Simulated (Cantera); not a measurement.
**Adiabatic ignition**

An adiabatic, constant-volume homogeneous reactor starts with CH₄ : H₂ : O₂ : N₂ : H₂O = 1 : 0.36 : 1.2 : 7.45 : 0.23 (molar parts), equivalence ratio 1.8, at 1700 K and 0.987 atm.

Computed with Cantera and GRI-Mech 3.0 (53 species, 325 reactions).

```tsv
t (s)	T (K)	P (bar)	x CH₄	x H₂	x O₂	x HCO	x H₂O₂	x CH₂O	x H
5.00e-6	1700	1.000	0.0976	0.0352	0.117	2.06e-11	7.24e-8	3.58e-7	7.22e-7
1.35e-5	1700	1.000	0.0976	0.0352	0.117	3.24e-10	1.90e-7	3.51e-6	1.62e-6
3.62e-5	1700	1.000	0.0973	0.0351	0.117	1.17e-8	3.15e-7	4.32e-5	6.47e-6
9.76e-5	1716	1.01	0.0919	0.0354	0.114	1.55e-6	1.40e-6	0.000778	6.09e-5
0.000263	2712	1.74	2.86e-12	0.0970	0.000235	1.98e-7	2.73e-8	5.07e-9	0.0143
0.000707	2712	1.74	2.36e-12	0.0972	0.000228	1.96e-7	2.68e-8	5.10e-9	0.0141
0.00190	2710	1.74	2.40e-12	0.0974	0.000223	1.96e-7	2.64e-8	5.11e-9	0.0141
0.00512	2709	1.74	2.43e-12	0.0975	0.000221	1.96e-7	2.62e-8	5.12e-9	0.0140
0.0138	2709	1.74	2.43e-12	0.0975	0.000221	1.96e-7	2.62e-8	5.12e-9	0.0140
0.0371	2709	1.74	2.43e-12	0.0975	0.000221	1.96e-7	2.62e-8	5.12e-9	0.0140
0.100	2709	1.74	2.43e-12	0.0975	0.000221	1.96e-7	2.62e-8	5.12e-9	0.0140
```
x: mole fraction; the columns are a selection and need not sum to one.

```yaml
time_of_steepest_temperature_rise: 0.170 ms
temperature at 0.100 s: 2709 K
equilibrium_temperature: 2709 K
x(CH₄) at 0.100 s: 2.43e-12 (gas-phase equilibrium 2.76e-12)
x(H₂) at 0.100 s: 0.0975 (gas-phase equilibrium 0.0975)
x(O₂) at 0.100 s: 0.000221 (gas-phase equilibrium 0.000221)
```
